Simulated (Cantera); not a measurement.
Source: NASA polynomial tables (part measured, part estimated), evaluated in Cantera. Values are per mole of reaction as written; species without (g) are pure solids or liquids, kept so even where they would boil at 1 bar. VO: taken at fixed stoichiometry.

**Question.** Between 300 and 1750 K, where is each reaction favourable under standard conditions?
- 2 Ba + O₂(g) ⇌ 2 BaO
- 1.333 Fe + O₂(g) ⇌ 0.6667 Fe₂O₃
- 1.333 Ti + O₂(g) ⇌ 0.6667 Ti₂O₃

**Answer.** 
- 2 Ba + O₂(g) ⇌ 2 BaO: ΔG° is -1041 kJ at 300 K and -771 kJ at 1750 K; it stays negative (K > 1). ΔH° is -1105 kJ and ΔS° -191 J/K at 1750 K.
- 1.333 Fe + O₂(g) ⇌ 0.6667 Fe₂O₃: ΔG° is -495 kJ at 300 K and -251 kJ at 1750 K; it stays negative (K > 1). ΔH° is -536 kJ and ΔS° -163 J/K at 1750 K.
- 1.333 Ti + O₂(g) ⇌ 0.6667 Ti₂O₃: ΔG° is -956 kJ at 300 K and -700 kJ at 1750 K; it stays negative (K > 1). ΔH° is -991 kJ and ΔS° -166 J/K at 1750 K.
